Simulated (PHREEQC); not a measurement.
Part of a PHREEQC output (Pitzer model, pitzer.dat) (species under 1e-09 mol/kgw left out):

```
Initial solution 1.

-----------------------------Solution composition------------------------------

	Elements           Molality       Moles

	C(4)              1.260e-05   1.260e-05
	Na                7.400e-03   7.400e-03

----------------------------Description of solution----------------------------

                                       pH  =  11.823      Charge balance
                                       pe  =   4.000
    Specific Conductance (µS/cm,  25°C)  = 1720
                        Density (g/cm³)  =   0.99738
                               Volume (L)  =   1.00293
                        Activity of water  =   1.000
                 Ionic strength (mol/kgw)  =   7.412e-03
                       Mass of water (kg)  =   1.000e+00
                 Total alkalinity (eq/kg)  =   7.400e-03
                       Total CO2 (mol/kg)  =   1.260e-05
                       Temperature (°C)  =  25.00
                  Electrical balance (eq)  =   8.110e-16
 Percent error, 100*(Cat-|An|)/(Cat+|An|)  =   0.00
                               Iterations  =  13
                         Gamma iterations  =   2
                      Osmotic coefficient  =   0.97159
                         Density of water  =   0.99704
                                  Total H  = 1.110198e+02
                                  Total O  = 5.551363e+01

----------------------------Distribution of species----------------------------

                                                    MacInnes  MacInnes
                                MacInnes       Log       Log       Log    mole V
   Species          Molality    Activity  Molality  Activity     Gamma  cm³/mol

   OH-             7.375e-03   6.736e-03    -2.132    -2.172    -0.039     -4.05
   H2O             5.551e+01   9.997e-01     1.744    -0.000     0.000     18.07
C(4)          1.260e-05
   CO3-2           1.231e-05   8.450e-06    -4.910    -5.073    -0.164     -3.54
   HCO3-           2.864e-07   2.772e-07    -6.543    -6.557    -0.014     24.81
Na            7.400e-03
   Na+             7.400e-03   6.765e-03    -2.131    -2.170    -0.039     -1.40

------------------------------Saturation indices-------------------------------

  Phase               SI** log IAP   log K(298 K,   1 atm)

  CO2(g)          -10.57    -12.04   -1.47  CO2
  H2O(g)           -1.50     -0.00    1.50  H2O
  Nahcolite        -8.32    -19.07  -10.74  NaHCO3
  Natron           -8.59     -9.41   -0.82  Na2CO3:10H2O
  Trona           -17.09    -28.48  -11.38  Na3H(CO3)2:2H2O

**For a gas, SI = log10(fugacity). Fugacity = pressure * phi / 1 atm.
  For ideal gases, phi = 1.
```

**Question.** What share of the C does its main species hold, and what mean charge does dissolved C carry?

**Answer.** CO3-2 holds 98 % of the C; over all its species the charge per C is -1.98.

This is a speciation only: nothing precipitates in the calculation. Rows of some solids may be left out of the saturation table. The pe isn't typed and stays at its default of 4, so the indices of metals, sulfur and redox gases mean little.
